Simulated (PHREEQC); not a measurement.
Synthetic water in mg/L, 25 °C, pH 2.96, pe 9.2: Na 40.2; K 0.0296; Ca 45.1; Mg 21.6; Cl 55.1; S(6) as SO4 307; Zn 0.856; Ba 1.91; B 0.0536.

Na is adjusted to close the charge balance.
Valence states are taken as typed.

Model: ion-association model, wateq4f.dat, run in PHREEQC.

| quantity | before | after |
|---|---|---|
| ionic strength (mol/kgw) | 0.0112 | 0.0309 |
| SO4-2 (mol/kgw) | 0.00258 | 0.00710 |
| Ca+2 (mol/kgw) | 0.000921 | 0.00241 |
| Mg+2 (mol/kgw) | 0.000705 | 0.00181 |
| CaSO4 (mol/kgw) | 0.000204 | 0.000952 |
| HSO4- (mol/kgw) | 0.000200 | 0.000469 |
| SI of Gypsum (CaSO4:2H2O) | -1.41 | -0.74 |
| SI of Barite (BaSO4) | +1.97 | +2.59 |

**Question.** What was changed between the two runs?
A. Zn from 0.856 to 2.57 mg/L
B. all concentrations times 3 at the same typed pH
C. Ca from 45.1 to 22.6 mg/L

**Answer.** B, all concentrations times 3 at the same typed pH

Precipitation was switched off in this run. Some of these states are supersaturated (in Barite, for instance).
